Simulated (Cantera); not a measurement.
Standard-state values (1 bar) from the NASA 1993 polynomials, evaluated with Cantera. Values are per mole of reaction as written; species without (g) are pure solids or liquids, kept so even where they would boil at 1 bar.

**Question.** Between 400 and 800 K, where is each reaction favourable under standard conditions?
- 3 CS2(g) + SO3(g) = 7 S + 3 CO(g)
- 3 COS(g) + 3 S = 3 CS2(g) + O3(g)
- 3 CO2(g) + 6 S = 2 O3(g) + 3 CS2(g)

**Answer.** 
- 3 CS2(g) + SO3(g) = 7 S + 3 CO(g): ΔG° is -227 kJ at 400 K and -209 kJ at 800 K; it stays negative (K > 1). ΔH° is -222 kJ and ΔS° -16 J/K at 800 K.
- 3 COS(g) + 3 S = 3 CS2(g) + O3(g): ΔG° is 844 kJ at 400 K and 796 kJ at 800 K; it stays positive (K < 1). ΔH° is 881 kJ and ΔS° 106 J/K at 800 K.
- 3 CO2(g) + 6 S = 2 O3(g) + 3 CS2(g): ΔG° is 1673 kJ at 400 K and 1564 kJ at 800 K; it stays positive (K < 1). ΔH° is 1762 kJ and ΔS° 248 J/K at 800 K.
